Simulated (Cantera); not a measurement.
Input (Python, Cantera) and output of one run.

```python
import numpy as np
import cantera as ct

gas_names = [...]  # 93 gases of nasa_gas.yaml made of C, H, N, Ti
cond_names = """
    C(gr) C6H6(L) C7H8(L) C8H18(L),n-octa Ti(a) Ti(b) Ti(L) TiC(s) TiC(L) TiN(s) TiN(L)
""".split()


# ... load() reads the species with a 1 bar reference pressure and builds the phases ...
atoms = {
    'Ti(NMe2)4': {'Ti': 1, 'C': 8, 'H': 24, 'N': 4},
    'CH4': {'C': 1, 'H': 4},
    'N2': {'N': 2},
}
top_T = {'C(gr)': 4500}  # K; cautious upper limits of use, not melting points


# ... equilibrate(T, P, feed) seeds the gas with the atoms and calls Mixture.equilibrate('TP', solver="vcs", rtol=1e-11, max_steps=5000) ...
results = []
feed = {'Ti(NMe2)4': 1, 'CH4': 3.1, 'N2': 20}  # mol
P = 12000  # Pa
for T in [1025, 1125, 1225, 1325, 1425, 1525, 1625, 1725, 1825]:
    mix = equilibrate(T, P, feed)
    results.append((T, P, feed, dict(zip(mix.species_names, mix.species_moles))))

top = {s: max(r[3][s] / sum(r[3][g] for g in gas_names) for r in results) for s in gas_names}
cols = sorted((s for s in top if top[s] > 0.0001), key=lambda s: -top[s])[:6]
seen = [c for c in cond_names if any(r[3].get(c, 0) > 1e-12 for r in results)]
print("log10 of partial pressures in bar; condensed amounts in mol")
print(f"{'T/K':>10s}" + "".join(f"{s[:9]:>10s}" for s in cols + seen))
for T, P, feed, n in results:
    ng = sum(n[g] for g in gas_names)
    print(f"{T:10.4g}" + "".join(f"{np.log10(max(n[s] / ng * P / 1e5, 1e-99)):10.3f}" for s in cols)
          + "".join(f"{n.get(c, 0):10.4g}" for c in seen))
```

Result:

```
log10 of partial pressures in bar; condensed amounts in mol
       T/K        N2        H2       HCN       CH4         H       HNC     C(gr)    TiC(s)    TiN(s)
      1025    -1.186    -1.262    -6.340    -3.658    -8.992    -9.093     11.03         0         1
      1125    -1.187    -1.261    -5.737    -4.061    -7.983    -8.215     11.07         0         1
      1225    -1.187    -1.260    -5.233    -4.402    -7.136    -7.481     11.08         0         1
      1325    -1.187    -1.260    -4.807    -4.693    -6.416    -6.859     11.09         0         1
      1425    -1.187    -1.260    -4.441    -4.944    -5.796    -6.325     11.08         0         1
      1525    -1.187    -1.260    -4.124    -5.162    -5.256    -5.862     11.07         0         1
      1625    -1.188    -1.260    -3.847    -5.353    -4.782    -5.457     11.05         0         1
      1725    -1.184    -1.266    -3.603    -5.533    -4.364    -5.100     10.01         1         0
      1825    -1.184    -1.267    -3.385    -5.684    -3.990    -4.782     9.948         1         0
```

Method: chemical equilibrium by Gibbs-energy minimisation in Cantera with the NASA 1993 tables (ideal gas, pure condensed phases). The feed counts by its element totals alone. TiN, TiC: taken at fixed stoichiometry. Condensed phases not in the tables: solid solutions among these carbides, nitrides and lower oxides.
